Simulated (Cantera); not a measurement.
Feed: 1 mol Si₂H₆, 0.1 mol O₃, 11 mol N₂, equilibrated at 0.173 Torr.

Cantera equilibrium calculation (NASA polynomials, part measured and part estimated; ideal gas, pure solids and liquids). Candidate condensed phases: H₂O, Si, SiO₂, Si₂N₂O, Si₃N₄; 35 gas species. The feed counts by its element totals alone. N₂ is the only nitrogen source here; it is nearly inert below about 1500 K, so the nitride shown seldom forms there in practice. Mutual solubility and eutectic melting of coexisting phases are not modelled. Equilibrium is a limit: real reactors are often held back by kinetics, nucleation or transport.

Over these rows the condensed part is Si₂N₂O(s) + Si₃N₄(s). Partial pressures as log10 of bar:

| T (K) | 1000/T (1/K) | log p SiO | log p N₂ | log p H₂ |
|---|---|---|---|---|
| 1148 | 0.8711 | -12.46 | -3.75 | -4.27 |
| 1223 | 0.8177 | -10.83 | -3.75 | -4.27 |
| 1298 | 0.7704 | -9.39 | -3.75 | -4.27 |
| 1373 | 0.7283 | -8.12 | -3.75 | -4.27 |
| 1448 | 0.6906 | -6.98 | -3.75 | -4.27 |
| 1523 | 0.6566 | ? | -3.76 | -4.27 |

Question: Fit log p(SiO) = a + b·(1000/T) to the five rows, give the apparent enthalpy, and predict the row at 1523 K.

Answer: Means: 1000/T = 0.7756, log p = -9.556. Sxy = -0.618713, Sxx = 0.0203820, so b = -30.36 and a = -9.556 − (-30.36)×0.7756 = 13.99.
Apparent enthalpy: −19.145 × (-30.36) = 581 kJ/mol. With the condensed phases at unit activity, Si₂N₂O(s) = SiO(g) + 1/3 Si₃N₄(s) + 1/3 N₂(g) links this pressure to the main gases: over the six rows their terms move log p by +0.00 in all, so the slope is close to that reaction's ΔH°. The five rows lie within 0.01 of the line.
Prediction at 1523 K: 13.99 + (-30.36)×0.6566 = -5.94. The computed value is -5.95, 0.01 from the line.
